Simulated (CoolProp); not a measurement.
The fluid at 332 K and 6.21 MPa flows at 0.064 m/s in a round tube of 12.7 mm bore and 1.5 µm roughness, fully developed (64/Re and Nu = 3.66 if laminar; Colebrook and Gnielinski if turbulent). The same conditions are run with several fluids, on thermodynamics alone (safety and materials aside).

Values from CoolProp's reference Helmholtz-energy equation of state of each fluid (C2F6 (R116): Lemmon 2006; sulfur hexafluoride: Guder 2009; CF4 (R14): Platzer 1990; normal hydrogen: Leachman 2009; CHF3 (R23): Penoncello 2003). The equations of Platzer and Polt are older, rougher fits.

```csv
fluid,Reynolds number,Darcy friction factor,pressure drop (Pa/m),heat-transfer coefficient (W/(m² K)),mass flow (kg/h)
C2F6 (R116),12900,___,___,___,18.6
sulfur hexafluoride,12000,___,5.13,224,31.3
CF4 (R14),___,0.0330,___,48.2,6.67
normal hydrogen,___,0.173,___,59.8,0.128
CHF3 (R23),9900,0.0311,1.31,87.1,7.62
```

Problem. What belongs in the gaps?

Solution. 
- C2F6 (R116), Darcy friction factor: 0.0291
- C2F6 (R116), pressure drop (Pa/m): 3.00
- C2F6 (R116), heat-transfer coefficient (W/(m² K)): 151
- sulfur hexafluoride, Darcy friction factor: 0.0297
- CF4 (R14), Reynolds number: 7960
- CF4 (R14), pressure drop (Pa/m): 1.22
- normal hydrogen, Reynolds number: 370
- normal hydrogen, pressure drop (Pa/m): 0.122

Transport values come from each fluid's own correlations; those of C2F6 (R116), CF4 (R14) are estimates that may be off by 10 % or more.
